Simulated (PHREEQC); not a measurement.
Predominance of Mn at 25 °C: total Mn 0.0003 mol/kgw, in an inert sodium salt; pH is set by adding NaOH or an inert acid, and the ionic strength runs from 0.0027 to 0.40 mol/kgw over the map. No CO2 enters from the air. The second axis is log10 of total C(4) in mol/kgw; Mn is present as Mn(2), closed to oxygen. Solids allowed: Rhodochrosite, Pyrochroite. Others were left out.  Each point names the form that holds most of the Mn.

The numbers come from PHREEQC with the ion-association model, wateq4f.dat.

```
log total C(4) | pH from 2 to 12 in steps of 0.62
    -1 | a a a a a a b b b b b b b b b b b
 -1.42 | a a a a a a b b b b b b b b b b b
 -1.83 | a a a a a a a b b b b b b b b b c
 -2.25 | a a a a a a a b b b b b b b b b c
 -2.67 | a a a a a a a b b b b b b b b b c
 -3.08 | a a a a a a a a b b b b b b b b c
  -3.5 | a a a a a a a a a b b b b b b c c
 -3.92 | a a a a a a a a a a a a a c c c c
 -4.33 | a a a a a a a a a a a a a c c c c
 -4.75 | a a a a a a a a a a a a a c c c c
 -5.17 | a a a a a a a a a a a a a c c c c
 -5.58 | a a a a a a a a a a a a a c c c c
    -6 | a a a a a a a a a a a a a c c c c
```

Key: a = Mn+2, b = Rhodochrosite (solid), c = Pyrochroite (solid).

Phases and species missing from the database can't appear, and slow reactions may keep a real system off this map.
